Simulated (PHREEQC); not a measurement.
Alkaline etch or developer (model solution)

Solution (20 °C): 0.022 mol/kgw KOH, 7.9e-05 mol/kgw Na2SiO3 and 0.033 mol/kgw K2CO3. Closed to the air; pH follows from the charge balance.

Model: ion-association model, phreeqc.dat, run in PHREEQC.

**Question.** Give the saturation index SI = log(IAP/K) of Quartz (SiO2), Chalcedony (SiO2), SiO2(a) (SiO2), before anything precipitates. Which could form?

**Answer.** Quartz -2.74; Chalcedony -3.18; SiO2(a) -4.04. All of them are undersaturated. (pH 12.39.)

A positive SI says that a solid can form, not how fast.
